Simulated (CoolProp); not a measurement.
A single-stage vapour-compression cycle with the fluid: evaporating at 298.15 K (dew point), condensing at 320.15 K (bubble point), superheat 0 K, subcooling 5 K, compressor efficiency 0.8, no pressure losses. The same conditions are run with several fluids, on thermodynamics alone (safety and materials aside).

Values from CoolProp's reference Helmholtz-energy equation of state of each fluid (R114: Platzer 1990; carbonyl sulfide: Lemmon 2006; n-perfluorohexane: Gao 2022; R134a: Tillner-Roth 1994; R1234yf: Lemmon 2022; benzene: Thol 2012). The equations of Platzer and Polt are older, rougher fits.

Task: Rank R114, carbonyl sulfide, n-perfluorohexane, R134a, R1234yf, benzene by cooling COP, highest first.

Result: benzene (10.5), R114 (10.1), n-perfluorohexane (9.91), R134a (9.81), carbonyl sulfide (9.72), R1234yf (9.57)

| fluid | pressure ratio | discharge temperature (K) | refrigerating effect (kJ/kg) | volumetric capacity (kJ/m³) |
|---|---|---|---|---|
| R114 | 1.92 | 320.2 | 111 | 1760 |
| carbonyl sulfide | 1.66 | 338.8 | 221 | 8220 |
| n-perfluorohexane | 2.41 | 320.2 | 75.1 | 309 |
| R134a | 1.84 | 324.9 | 153 | 4950 |
| R1234yf | 1.77 | 320.8 | 121 | 4590 |
| benzene | 2.54 | 333.2 | 404 | 163 |

The compression ends wet for: R114; n-perfluorohexane.
